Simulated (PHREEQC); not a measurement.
0.1 mol of Celestite (SrSO4) is brought to equilibrium with 1 kg of water holding 30 mmol/kgw NaCl, at 49 °C, the pH being set by adding NaOH or HCl. Oxygen alone is held at its pressure in air (log pO2 = -0.68). CO2 from the air is kept out. The run lets Celestite, Mirabilite precipitate or redissolve, and no other solid.

Equilibrium calculation in PHREEQC: ion-association model with all activity coefficients set to 1, wateq4f.dat.

Predict SrOH+ (mol/kgw) at pH = 4.56, 8.5, 9.06, 10.75.


| pH | SrOH+ (mol/kgw) |
|---|---|
| 4.56 | 8.68e-13 |
| 8.5 | 7.54e-9 |
| 9.06 | 2.74e-8 |
| 10.75 | 1.35e-6 |

Complexes and solids missing from the database can't appear. Away from 25 °C the constants follow the database's enthalpies or fits; those with neither stay at their 25 °C values.
